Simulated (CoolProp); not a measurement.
CHF3 (R23) at 399.61 K and 7.81 MPa is throttled through a valve to 3.49 MPa with no heat exchange. Each further row changes one setting.

Values from CoolProp's reference Helmholtz-energy equation of state, Penoncello 2003.

```tsv
case	temperature change (K)	final density (kg/m³)
as stated	[?]	89.0
outlet pressure 1.05 MPa	-41.6	[?]
outlet pressure 4.54 MPa	[?]	[?]
```

Question: Complete the blanks.

Answer: 
- as stated, temperature change (K): -24.4
- outlet pressure 1.05 MPa, final density (kg/m³): 25.8
- outlet pressure 4.54 MPa, temperature change (K): -17.8
- outlet pressure 4.54 MPa, final density (kg/m³): 117
